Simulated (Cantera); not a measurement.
A Cantera script and what it prints.

```python
import numpy as np
import cantera as ct

gas_names = """
    H2 NO2 NH3 VO2
""".split()
cond_names = """
    VO(s) VO(L)
""".split()


# ... load() reads the species with a 1 bar reference pressure and builds the phases ...
species = {s.name: s for s in load("nasa_gas.yaml", gas_names) + load("nasa_condensed.yaml", cond_names)}
# Each term lists the table entries of one substance; the one whose range holds T is used.
reactions = {
    '3 H2(g) + 2 NO2(g) + 4 VO = 2 NH3(g) + 4 VO2(g)':
        [(-3, ['H2']), (-2, ['NO2']), (-4, ['VO(s)', 'VO(L)']), (2, ['NH3']), (4, ['VO2'])],
}


def pick(names, T):
    return next(species[n] for n in names if species[n].thermo.min_temp <= T <= species[n].thermo.max_temp)


results = []
for label, terms in reactions.items():
    print(label)
    print("     T/K   dH/kJ  dS/(J/K)   dG/kJ   log10 K")
    for T in [800, 900, 1000, 1100, 1200]:
        used = [(nu, pick(names, T)) for nu, names in terms]
        dH = sum(nu * s.thermo.h(T) for nu, s in used) / 1e6
        dS = sum(nu * s.thermo.s(T) for nu, s in used) / 1e3
        dG = dH - T * dS / 1e3
        logK = -dG * 1e6 / (ct.gas_constant * T * np.log(10))
        results.append((label, T, dH, dS, dG, logK, [s.name for _, s in used]))
        print(f"{T:8g} {dH:8.1f} {dS:8.1f} {dG:8.1f} {logK:8.2f}")
```

It prints:

```
3 H2(g) + 2 NO2(g) + 4 VO = 2 NH3(g) + 4 VO2(g)
     T/K   dH/kJ  dS/(J/K)   dG/kJ   log10 K
     800    587.7    322.1    330.0   -21.55
     900    577.8    310.5    298.4   -17.32
    1000    567.6    299.7    267.9   -13.99
    1100    557.1    289.7    238.4   -11.32
    1200    546.2    280.3    209.9    -9.14
```

Cantera with NASA thermochemical tables; ideal gases at 1 bar, condensed phases pure. VO: taken at fixed stoichiometry. Condensed species are held in their standard states even where they would react or evaporate.
